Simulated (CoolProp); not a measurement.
Vapour-liquid equilibrium of R125 (1) + CF3OCH3 (HFE-143m) (2) at 273.4 K; x and y are mole fractions of (1).

The numbers come from the multi-fluid Helmholtz-energy mixture model, Lemmon 2005 and Akasaka 2012; pair parameters Bell 2016 in CoolProp.

```csv
x,"bubble pressure, mixture model (bar)","bubble pressure, Raoult's law (bar)","y, mixture model","y, Raoult's law"
0.05,2.767,2.798,0.105,0.121
0.15,3.137,3.215,0.285,0.315
0.25,3.525,3.632,0.432,0.465
0.35,3.928,4.049,0.553,0.584
0.45,4.342,4.465,0.654,0.681
0.55,4.765,4.882,0.739,0.761
0.65,5.195,5.299,0.811,0.829
0.75,5.632,5.716,0.873,0.887
0.85,6.077,6.133,0.928,0.937
0.95,6.529,6.550,0.977,0.980
```

The largest gap from Raoult's law is -3.0 % in bubble pressure, at x = 0.35. No azeotrope shows between x = 0.05 and 0.95.

Pair parameters are fitted to limited data, so mixtures are less certain than the pure fluids.
